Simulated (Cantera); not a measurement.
A Cantera script and its output.

```python
import numpy as np
import cantera as ct

gas = ct.Solution("gri30.yaml")


def delay(T, t_max=10):
    gas.TPX = T, 520000, {'C2H4': 1, 'O2': 2.14, 'N2': 8.06}
    reactor = ct.IdealGasReactor(gas, clone=False)
    net = ct.ReactorNet([reactor])
    net.rtol, net.atol = 1e-8, 1e-16
    while net.time < t_max:
        t_old, T_old = net.time, reactor.T
        net.step()
        if reactor.T > T + 400:  # ignition: a rise of 400 K
            return t_old + (T + 400 - T_old) / (reactor.T - T_old) * (net.time - t_old)
    return np.nan


taus = []
for T in [1300, 1375, 1450, 1525, 1600, 1675, 1750, 1825, 1900]:
    taus.append(delay(T))
    print(f"T0 = {T:6g} K   tau = {taus[-1]:.4e} s")
```

Output:

```
T0 =   1300 K   tau = 7.7955e-05 s
T0 =   1375 K   tau = 2.1848e-05 s
T0 =   1450 K   tau = 1.0261e-05 s
T0 =   1525 K   tau = 6.2420e-06 s
T0 =   1600 K   tau = 4.3075e-06 s
T0 =   1675 K   tau = 3.1975e-06 s
T0 =   1750 K   tau = 2.4877e-06 s
T0 =   1825 K   tau = 1.9989e-06 s
T0 =   1900 K   tau = 1.6436e-06 s
```

Computed with Cantera and GRI-Mech 3.0 (53 species, 325 reactions). GRI-Mech 3.0 was tuned for natural gas; its chemistry of ethylene as a main component is partial and can be far from experiment. Where the delays flatten at high temperature, the 400 K rule measures the pace of heat release, not the induction time.
